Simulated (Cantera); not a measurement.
Cantera run:

```python
import numpy as np
import cantera as ct

gas_names = """
    C CCL CCLF3 CCL2 CCL2F2 CCL3 CCL3F CCL4 CF CF2 CF3 CF4 C2 C2CL2 C2CL4 C2CL6 C2F2 C2F4 C3 C4 C5 CL
    CLF CLF3 CL2 F F2
""".split()
cond_names = """
    C(gr)
""".split()


def load(file, names, dense=False):
    # The tables refer to 1 bar. Condensed volumes are neglected.
    table = {s.name: s for s in ct.Species.list_from_file(file)}
    out = []
    for n in names:
        d = dict(table[n].input_data)
        d["thermo"] = dict(d["thermo"], **{"reference-pressure": 1e5})
        if dense:
            d["equation-of-state"] = {"model": "constant-volume", "density": "1e6 g/cm^3"}
        out.append(ct.Species.from_dict(d))
    return out


gas = ct.Solution(thermo="ideal-gas", species=load("nasa_gas.yaml", gas_names))
cond = {s.name: ct.Solution(thermo="fixed-stoichiometry", species=[s], name=s.name)
        for s in load("nasa_condensed.yaml", cond_names, dense=True)}
atoms = {
    'CCl4': {'C': 1, 'CL': 4},
    'F2': {'F': 2},
}
top_T = {'C(gr)': 4500}  # K; cautious upper limits of use, not melting points


def equilibrate(T, P, feed):
    n = {}
    for name, mol in feed.items():
        for a, k in atoms[name].items():
            n[a] = n.get(a, 0.0) + k * mol
    gas.TPX = T, P, n
    mass = sum(n.values()) * gas.mean_molecular_weight
    gas.equilibrate("TP")
    valid = [c for c in cond.values() if c.min_temp <= T <= top_T.get(c.name, c.max_temp)]
    mix = ct.Mixture([(gas, mass / gas.mean_molecular_weight)] + [(c, 0.0) for c in valid])
    mix.T, mix.P = T, P
    mix.equilibrate("TP", solver="vcs", rtol=1e-11, max_steps=5000)
    return mix


results = []
feed = {'CCl4': 1, 'F2': 0.99}  # mol
P = 100000  # Pa
for T in [1423, 1573, 1723, 1873, 2023, 2173, 2323, 2473, 2623, 2773, 2923, 3073]:
    mix = equilibrate(T, P, feed)
    results.append((T, P, feed, dict(zip(mix.species_names, mix.species_moles))))
    x = sorted(zip(gas.X, gas.species_names), reverse=True)
    print(f"T = {T:g} K  P = {P:g} Pa  gas = {mix.phase_moles(0):.4g} mol")
    print("   x: " + "  ".join(f"{s} {v:.3e}" for v, s in x if v > 1e-05))
    print("   condensed (mol): " + ("  ".join(f"{mix.phase(i).name} {mix.phase_moles(i):.4g}"
          for i in range(1, mix.n_phases) if mix.phase_moles(i) > 1e-12) or "none"))
```

It prints:

```
T = 1423 K  P = 100000 Pa  gas = 2.502 mol
   x: CL2 7.607e-01  CF4 1.698e-01  CCLF3 3.337e-02  CL 2.952e-02  CCL2F2 5.712e-03  CCL3F 7.661e-04  CCL4 1.710e-04  CLF 1.834e-05
   condensed (mol): C(gr) 0.4751
T = 1573 K  P = 100000 Pa  gas = 2.57 mol
   x: CL2 7.178e-01  CF4 1.671e-01  CL 7.911e-02  CCLF3 3.071e-02  CCL2F2 4.506e-03  CCL3F 4.921e-04  CLF 7.730e-05  CCL4 7.644e-05  CF2 4.935e-05  CF3 1.905e-05  C2CL2 1.463e-05  CCL3 1.128e-05
   condensed (mol): C(gr) 0.4782
T = 1723 K  P = 100000 Pa  gas = 2.705 mol
   x: CL2 6.353e-01  CL 1.725e-01  CF4 1.606e-01  CCLF3 2.712e-02  CCL2F2 3.405e-03  CF2 3.082e-04  CCL3F 3.050e-04  CLF 2.425e-04  CF3 8.334e-05  C2CL2 5.341e-05  CCL4 3.413e-05  F 3.340e-05  CCL3 1.637e-05
   condensed (mol): C(gr) 0.4807
T = 1873 K  P = 100000 Pa  gas = 2.939 mol
   x: CL2 5.094e-01  CL 3.137e-01  CF4 1.493e-01  CCLF3 2.240e-02  CCL2F2 2.351e-03  CF2 1.399e-03  CLF 5.908e-04  CF3 2.786e-04  F 1.928e-04  CCL3F 1.699e-04  C2CL2 1.405e-04  CCL3 1.874e-05  CCL4 1.376e-05  CCL2 1.131e-05
   condensed (mol): C(gr) 0.4821
T = 2023 K  P = 100000 Pa  gas = 3.28 mol
   x: CL 4.816e-01  CL2 3.580e-01  CF4 1.339e-01  CCLF3 1.694e-02  CF2 4.925e-03  CCL2F2 1.424e-03  CLF 1.147e-03  F 8.488e-04  CF3 7.496e-04  C2CL2 2.711e-04  CCL3F 7.999e-05  CCL2 2.508e-05  CCL3 1.644e-05
   condensed (mol): C(gr) 0.4796
T = 2173 K  P = 100000 Pa  gas = 3.688 mol
   x: CL 6.333e-01  CL2 2.177e-01  CF4 1.156e-01  CF2 1.412e-02  CCLF3 1.162e-02  F 3.006e-03  CLF 1.818e-03  CF3 1.685e-03  CCL2F2 7.428e-04  C2CL2 3.927e-04  CCL2 4.111e-05  CCL3F 3.090e-05  CF 3.052e-05  CCL3 1.097e-05
   condensed (mol): C(gr) 0.4665
T = 2323 K  P = 100000 Pa  gas = 4.087 mol
   x: CL 7.330e-01  CL2 1.171e-01  CF4 9.344e-02  CF2 3.372e-02  F 8.857e-03  CCLF3 7.161e-03  CF3 3.197e-03  CLF 2.420e-03  C2CL2 4.492e-04  CCL2F2 3.358e-04  CF 1.605e-04  CCL2 5.254e-05  CCL3F 1.001e-05
   condensed (mol): C(gr) 0.4319
T = 2473 K  P = 100000 Pa  gas = 4.443 mol
   x: CL 7.750e-01  CF2 6.623e-02  CF4 6.531e-02  CL2 5.866e-02  F 2.194e-02  CF3 4.923e-03  CCLF3 3.825e-03  CLF 2.767e-03  CF 6.586e-04  C2CL2 4.353e-04  CCL2F2 1.325e-04  CCL2 5.629e-05
   condensed (mol): C(gr) 0.3689
T = 2623 K  P = 100000 Pa  gas = 4.766 mol
   x: CL 7.762e-01  CF2 1.024e-01  F 4.525e-02  CF4 3.461e-02  CL2 2.886e-02  CF3 5.676e-03  CLF 2.741e-03  CF 2.117e-03  CCLF3 1.648e-03  C2CL2 3.834e-04  CCL2 5.431e-05  CCL2F2 4.506e-05  C2F2 1.691e-05  C2F4 1.069e-05
   condensed (mol): C(gr) 0.2976
T = 2773 K  P = 100000 Pa  gas = 5.037 mol
   x: CL 7.610e-01  CF2 1.208e-01  F 7.736e-02  CL2 1.469e-02  CF4 1.267e-02  CF 5.356e-03  CF3 4.629e-03  CLF 2.382e-03  CCLF3 5.481e-04  C2CL2 3.272e-04  CCL2 5.039e-05  C2F2 3.377e-05  C3 2.258e-05  CCL 1.613e-05  CCL2F2 1.325e-05
   condensed (mol): C(gr) 0.27
T = 2923 K  P = 100000 Pa  gas = 5.242 mol
   x: CL 7.445e-01  CF2 1.143e-01  F 1.132e-01  CF 1.111e-02  CL2 7.939e-03  CF4 3.437e-03  CF3 2.846e-03  CLF 1.890e-03  C2CL2 2.806e-04  CCLF3 1.502e-04  C3 1.342e-04  C2F2 5.125e-05  CCL2 4.666e-05  CCL 3.538e-05  C 2.389e-05  C2 1.343e-05
   condensed (mol): C(gr) 0.3023
T = 3073 K  P = 100000 Pa  gas = 5.412 mol
   x: CL 7.279e-01  F 1.486e-01  CF2 9.399e-02  CF 1.993e-02  CL2 4.531e-03  CF3 1.478e-03  CLF 1.424e-03  CF4 7.952e-04  C3 6.664e-04  C2CL2 2.423e-04  C 9.983e-05  CCL 7.146e-05  C2 6.868e-05  C2F2 6.457e-05  CCL2 4.325e-05  CCLF3 3.755e-05  C5 1.513e-05
   condensed (mol): C(gr) 0.3544
```

Cantera equilibrium calculation (NASA polynomials, part measured and part estimated; ideal gas, pure solids and liquids). The tables' values for CCl, C2F4 are old estimates; treat these amounts as uncertain. Gases not in the tables: C2F6 and larger saturated fluorocarbons, chlorinated aromatics.
